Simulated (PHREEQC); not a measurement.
Make-up at 25 °C: 7.3e-05 mol/kgw NaAlO2 and 0.14 mol/kgw K2CO3. Closed to the air; pH follows from the charge balance.

The numbers come from PHREEQC with the ion-association model, phreeqc.dat.

Give the saturation index SI = log(IAP/K) of Gibbsite (Al(OH)3), Al(OH)3(a) (Al(OH)3), before anything precipitates. Which could form?

Gibbsite -1.15; Al(OH)3(a) -3.84. All of them are undersaturated. (pH 11.41.)

A positive SI says that a solid can form, not how fast.
